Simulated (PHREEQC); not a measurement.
Part of a PHREEQC output (ion-association model, phreeqc.dat) (species under 1e-09 mol/kgw left out):

```
Initial solution 1.

-----------------------------Solution composition------------------------------

	Elements           Molality       Moles

	F                 1.590e-03   1.590e-03
	N(-3)             1.200e-04   1.200e-04
	S(6)              1.400e-02   1.400e-02

----------------------------Description of solution----------------------------

                                       pH  =   1.736      Charge balance
                                       pe  =   4.000
    Specific Conductance (µS/cm,  20°C)  = 6913
                        Density (g/cm³)  =   0.99921
                               Volume (L)  =   1.00220
                        Activity of water  =   0.999
                 Ionic strength (mol/kgw)  =   2.796e-02
                       Mass of water (kg)  =   1.000e+00
                 Total alkalinity (eq/kg)  =  -2.947e-02
                       Temperature (°C)  =  20.00
                  Electrical balance (eq)  =  -2.482e-12
 Percent error, 100*(Cat-|An|)/(Cat+|An|)  =  -0.00
                               Iterations  =   9
                                  Total H  = 1.110424e+02
                                  Total O  = 5.556222e+01

----------------------------Distribution of species----------------------------

                                               Log       Log       Log    mole V
   Species          Molality    Activity  Molality  Activity     Gamma  cm³/mol

   H+              2.090e-02   1.835e-02    -1.680    -1.736    -0.057      0.00
   H2O             5.551e+01   9.994e-01     1.744    -0.000     0.000     18.05
F             1.590e-03
   HF              1.518e-03   1.528e-03    -2.819    -2.816     0.003     12.26
   F-              7.146e-05   6.069e-05    -4.146    -4.217    -0.071     -1.26
   HF2-            3.991e-07   3.411e-07    -6.399    -6.467    -0.068     21.93
N(-3)         1.200e-04
   NH4+            1.145e-04   9.650e-05    -3.941    -4.015    -0.074     17.90
   NH4SO4-         5.467e-06   4.673e-06    -5.262    -5.330    -0.068     36.21
S(6)          1.400e-02
   HSO4-           7.050e-03   6.025e-03    -2.152    -2.220    -0.068     40.03
   SO4-2           6.945e-03   3.759e-03    -2.158    -2.425    -0.267     14.29
   NH4SO4-         5.467e-06   4.673e-06    -5.262    -5.330    -0.068     36.21

------------------------------Saturation indices-------------------------------

  Phase               SI** log IAP   log K(293 K,   1 atm)

  H2(g)           -11.51    -14.60   -3.09  H2
  H2O(g)           -1.63     -0.00    1.63  H2O
  NH3(g)          -13.58    -11.68    1.90  NH3
  O2(g)           -61.97    -64.82   -2.85  O2

**For a gas, SI = log10(fugacity). Fugacity = pressure * phi / 1 atm.
  For ideal gases, phi = 1.
```

Problem. What share of the N does its main species hold, and what mean charge does dissolved N carry?

Solution. NH4+ holds 95 % of the N; over all its species the charge per N is 0.91.

Precipitation was switched off in this run. Complexes and solids missing from the database can't appear. Rows of some solids may be left out of the saturation table. The pe isn't typed and stays at its default of 4, so the indices of metals, sulfur and redox gases mean little.
